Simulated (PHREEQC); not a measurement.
**Acid mine or pickling water**

A made-up water analysis in mmol/kgw, 75 °C, pH 2.07: Na 91; K 2.71; Ca 3.45; Mg 13.4; Cl 29.5; S(6) 58.9.

Valence states are taken as typed.

The numbers come from PHREEQC with the Pitzer model, pitzer.dat.

Give the saturation index SI = log(IAP/K) of Syngenite (K2Ca(SO4)2:H2O), Kieserite (MgSO4:H2O), Thenardite (Na2SO4), Halite (NaCl), Hexahydrite (MgSO4:6H2O), before anything precipitates. Which could form?

Syngenite -5.84; Kieserite -3.40; Thenardite -4.03; Halite -4.47; Hexahydrite -3.08. All of them are undersaturated. (pH 2.07.)

Away from 25 °C the constants follow the database's enthalpies or fits; those with neither stay at their 25 °C values.
